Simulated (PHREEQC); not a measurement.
0.18 g of hydrous ferric oxide (600 m²/g; 0.2 weak and 0.005 strong sites per Fe, Dzombak-Morel constants, diffuse double layer) in 1 kg of water with 0.005 mol/kgw of an inert sodium salt and 5.2e-05 mol/kgw CaCl2 and 4.6e-06 mol/kgw CdCl2, at 25 °C; the pH is set by adding NaOH or the inert anion's acid. Oxygen is held at 0.21 atm. CO2 from the air is kept out. Nothing may precipitate in this run.

Base run: PHREEQC, ion-association model, wateq4f.dat. Each further column changes one thing. The table gives Ca sorbed (%).

```tsv
pH	base	no electrostatic term (-no_edl)	background salt from 0.005 to 0.0005 mol/kgw	oxide from 0.18 to 0.9 g/kgw	5.7e-05 mol/kgw Ag2SO4 added
3	0.0	0.0	0.0	0.0	0.0
3.67	0.0	0.0	0.0	0.0	0.0
5	0.0	0.3	0.0	0.0	0.0
5.67	0.0	…	0.0	0.0	0.0
6.33	0.0	3.4	0.0	0.1	0.0
7.67	3.3	…	3.6	…	0.6
8.33	17.0	13.7	…	69.9	8.9
9	61.7	…	66.2	96.8	53.3
10.33	99.7	25.6	99.8	100.0	99.3
11	100.0	25.0	100.0	100.0	99.9
```

Problem. What belongs in the gaps?

Solution. 
- 5.67, no electrostatic term (-no_edl): 1.4
- 7.67, no electrostatic term (-no_edl): 9.1
- 7.67, oxide from 0.18 to 0.9 g/kgw: 21.7
- 8.33, background salt from 0.005 to 0.0005 mol/kgw: 18.7
- 9, no electrostatic term (-no_edl): 21.1

The oxide is taken as insoluble; below pH 4 it would dissolve. In at least one series the solution becomes supersaturated in solids that the run did not let form, among them Cerargyrite.
